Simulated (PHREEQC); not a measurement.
Brine

Make-up at 20 °C: 0.16 mol/kgw Na2SO4 and 0.00026 mol/kgw MgSO4. Closed to the air; pH follows from the charge balance.

Equilibrium calculation in PHREEQC: Pitzer model, pitzer.dat.

Give the saturation index SI = log(IAP/K) of Hexahydrite (MgSO4:6H2O), Thenardite (Na2SO4), Mirabilite (Na2SO4:10H2O), before anything precipitates. Which could form?

Hexahydrite -4.54; Thenardite -2.73; Mirabilite -1.57. All of them are undersaturated.

A positive SI says that a solid can form, not how fast.
